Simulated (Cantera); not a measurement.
Cantera with NASA thermochemical tables; ideal gases at 1 bar, condensed phases pure. Values are per mole of reaction as written; species without (g) are pure solids or liquids, kept so even where they would boil at 1 bar. NbO: taken at fixed stoichiometry.

OH(g) + NbO ⇌ NbO₂ + H(g)

| T (K) | ΔH° (kJ) | ΔS° (J/K) | ΔG° (kJ) | log10 K |
|---|---|---|---|---|
| 300 | ? | ? | ? | ? |
| 1625 | -168.8 | -28.8 | -122.0 | 3.92 |
| 1675 | -168.2 | -28.4 | -120.5 | 3.76 |
| 1725 | -167.5 | -28.1 | -119.1 | 3.61 |
| 1775 | ? | ? | ? | ? |
| 1825 | ? | ? | ? | ? |
| 1875 | -165.9 | -27.2 | -115.0 | 3.20 |
| 1925 | -165.4 | -26.9 | -113.6 | 3.08 |

Q: Fill in the missing entries.

A: 
- 300, ΔH° (kJ): -196.6
- 300, ΔS° (J/K): -60.5
- 300, ΔG° (kJ): -178.5
- 300, log10 K: 31.08
- 1775, ΔH° (kJ): -167.0
- 1775, ΔS° (J/K): -27.7
- 1775, ΔG° (kJ): -117.7
- 1775, log10 K: 3.46
- 1825, ΔH° (kJ): -166.4
- 1825, ΔS° (J/K): -27.4
- 1825, ΔG° (kJ): -116.3
- 1825, log10 K: 3.33
